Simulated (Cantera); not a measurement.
What does this Cantera script print?

```python
import numpy as np
import cantera as ct

gas_names = """
    NO2 N2
""".split()
cond_names = """
    NbO(s) NbO(L) Nb2O5(s) Nb2O5(L)
""".split()


# ... load() reads the species with a 1 bar reference pressure and builds the phases ...
species = {s.name: s for s in load("nasa_gas.yaml", gas_names) + load("nasa_condensed.yaml", cond_names)}
# Each term lists the table entries of one substance; the one whose range holds T is used.
reactions = {
    '8 NbO + 6 NO2(g) = 4 Nb2O5 + 3 N2(g)':
        [(-8, ['NbO(s)', 'NbO(L)']), (-6, ['NO2']), (4, ['Nb2O5(s)', 'Nb2O5(L)']), (3, ['N2'])],
}


def pick(names, T):
    return next(species[n] for n in names if species[n].thermo.min_temp <= T <= species[n].thermo.max_temp)


results = []
for label, terms in reactions.items():
    print(label)
    print("     T/K   dH/kJ  dS/(J/K)   dG/kJ   log10 K")
    for T in [948, 1048, 1148, 1248, 1348, 1448, 1548]:
        used = [(nu, pick(names, T)) for nu, names in terms]
        dH = sum(nu * s.thermo.h(T) for nu, s in used) / 1e6
        dS = sum(nu * s.thermo.s(T) for nu, s in used) / 1e3
        dG = dH - T * dS / 1e3
        logK = -dG * 1e6 / (ct.gas_constant * T * np.log(10))
        results.append((label, T, dH, dS, dG, logK, [s.name for _, s in used]))
        print(f"{T:8g} {dH:8.1f} {dS:8.1f} {dG:8.1f} {logK:8.2f}")
```

It prints:

```
8 NbO + 6 NO2(g) = 4 Nb2O5 + 3 N2(g)
     T/K   dH/kJ  dS/(J/K)   dG/kJ   log10 K
     948  -4397.4   -599.3  -3829.3   210.99
    1048  -4390.4   -592.2  -3769.7   187.89
    1148  -4383.7   -586.1  -3710.8   168.84
    1248  -4377.4   -580.9  -3652.4   152.87
    1348  -4371.7   -576.5  -3594.6   139.29
    1448  -4366.5   -572.8  -3537.1   127.59
    1548  -4362.0   -569.8  -3480.0   117.42
```

Standard-state values (1 bar) from the NASA 1993 polynomials, evaluated with Cantera. NbO: taken at fixed stoichiometry. Condensed species are held in their standard states even where they would react or evaporate.
